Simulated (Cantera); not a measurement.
What does this Cantera script print?

```python
import numpy as np
import cantera as ct

gas = ct.Solution("gri30.yaml")
gas.TPX = 400, 1000000, {'C2H6': 1, 'O2': 2.69, 'N2': 10.1}
flame = ct.FreeFlame(gas, width=0.008)
flame.set_refine_criteria(ratio=3, slope=0.08, curve=0.16)
flame.transport_model = "mixture-averaged"
flame.solve(loglevel=0, auto=True)
z, T = flame.grid, flame.T
thick = (T[-1] - T[0]) / np.gradient(T, z).max()
show = ['C2H6', 'O2', 'H2O2', 'OH', 'CH2CO', 'H']
print(f"laminar burning velocity  {flame.velocity[0] * 100:.3f} cm/s")
print(f"burnt temperature         {T[-1]:.1f} K")
print(f"thermal thickness         {thick * 1e3:.4f} mm")
print(f"grid points               {len(z)}")
z0 = z[flame.heat_release_rate.argmax()]
print(f"{'z/mm':>9s}{'T/K':>9s}{'u/(m/s)':>9s}" + "".join(f"{s:>11s}" for s in show))
rows = []
for k in (-3, -2, -1.5, -1, -0.5, -0.25, 0, 0.25, 0.5, 1, 2, 4, 8):
    zz = z0 + k * thick
    rows.append([k * thick, np.interp(zz, z, T), np.interp(zz, z, flame.velocity),
                 *(np.interp(zz, z, flame.X[gas.species_index(s)]) for s in show)])
    print(f"{rows[-1][0] * 1e3:9.3f}{rows[-1][1]:9.1f}{rows[-1][2]:9.3f}" + "".join(f"{x:11.3e}" for x in rows[-1][3:]))
```

It prints:

```
laminar burning velocity  26.691 cm/s
burnt temperature         2181.3 K
thermal thickness         0.0713 mm
grid points               155
     z/mm      T/K  u/(m/s)       C2H6         O2       H2O2         OH      CH2CO          H
   -0.214    400.4    0.268  7.237e-02  1.946e-01  1.649e-07  6.958e-16  1.806e-08  9.663e-18
   -0.143    404.2    0.271  7.209e-02  1.936e-01  2.048e-06  9.234e-14  4.248e-07  1.945e-16
   -0.107    423.0    0.285  7.148e-02  1.912e-01  1.183e-05  3.013e-12  4.381e-06  3.379e-15
   -0.071    546.6    0.374  6.776e-02  1.787e-01  8.108e-05  1.779e-10  6.687e-05  2.009e-12
   -0.036   1046.2    0.741  4.402e-02  1.262e-01  3.263e-04  7.445e-07  6.767e-04  9.721e-07
   -0.018   1469.4    1.065  1.655e-02  7.780e-02  1.207e-04  5.975e-05  1.514e-03  9.370e-05
    0.000   1852.8    1.366  8.758e-04  3.270e-02  5.285e-06  4.779e-04  1.194e-03  8.905e-04
    0.018   2044.8    1.509  8.742e-06  1.065e-02  1.391e-06  1.083e-03  1.970e-04  1.862e-03
    0.036   2113.5    1.557  5.368e-07  3.368e-03  4.669e-07  1.253e-03  3.338e-05  2.129e-03
    0.071   2151.6    1.580  1.331e-08  4.577e-04  1.056e-07  1.039e-03  4.164e-06  1.794e-03
    0.143   2168.5    1.590  1.835e-10  4.453e-05  2.906e-08  6.575e-04  4.570e-07  1.141e-03
    0.285   2176.7    1.596  3.933e-12  9.883e-06  9.589e-09  3.758e-04  5.133e-08  6.483e-04
    0.571   2180.2    1.598  1.347e-13  3.364e-06  3.677e-09  2.312e-04  6.344e-09  3.967e-04
```

Cantera simulation using GRI-Mech 3.0 (53 species, 325 reactions); the numbers are that mechanism's predictions, not measurements. Burning velocities carry a grid error of a few per cent, more on coarse grids.
